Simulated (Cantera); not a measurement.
# Ignition delay

Mixture: C₂H₄ : O₂ : N₂ = 1 : 4.84 : 18.2 (molar parts), at 130000 Pa, adiabatic and at constant pressure. Ignition delay is the time to a rise of 400 K.

Cantera simulation using GRI-Mech 3.0 (53 species, 325 reactions); the numbers are that mechanism's predictions, not measurements. GRI-Mech 3.0 was tuned for natural gas; its chemistry of ethylene as a main component is partial and can be far from experiment. Where the delays flatten at high temperature, the 400 K rule measures the pace of heat release, not the induction time.

```tsv
T0 (K)	delay (ms)
1275	0.123
1350	0.0668
1425	0.0431
1500	0.0304
1575	0.0227
1650	0.0175
1725	0.0139
1800	0.0113
```

```yaml
apparent activation energy between 1650 and 1800 K: 72 kJ/mol
```
